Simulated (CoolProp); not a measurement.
The fluid at 293.15 K and 0.0704 MPa flows at 0.11 m/s in a round tube of 6 mm bore and 0.25 µm roughness, fully developed (64/Re and Nu = 3.66 if laminar; Colebrook and Gnielinski if turbulent). The same conditions are run with several fluids, on thermodynamics alone (safety and materials aside).

Computed with CoolProp (reference Helmholtz-energy equation of state of each fluid (R1234yf: Lemmon 2022; dry air: Lemmon 2000; R152A: Outcalt 1996; R143a: Lemmon and Jacobsen 2000)). Blends and air are pseudo-pure fits.

**Question.** Rank R1234yf, dry air, R152A, R143a by Reynolds number, highest first.

**Answer.** R1234yf (182), R143a (148), R152A (117), dry air (30.3)

| fluid | Darcy friction factor | pressure drop (Pa/m) | heat-transfer coefficient (W/(m² K)) | mass flow (kg/h) |
|---|---|---|---|---|
| R1234yf | 0.353 | 1.19 | 8.19 | 0.0375 |
| dry air | 2.11 | 1.78 | 15.8 | 0.00937 |
| R152A | 0.547 | 1.07 | 8.33 | 0.0217 |
| R143a | 0.431 | 1.07 | 8.79 | 0.0275 |

Transport values come from each fluid's own correlations; those of R1234yf, R152A, R143a are estimates that may be off by 10 % or more.
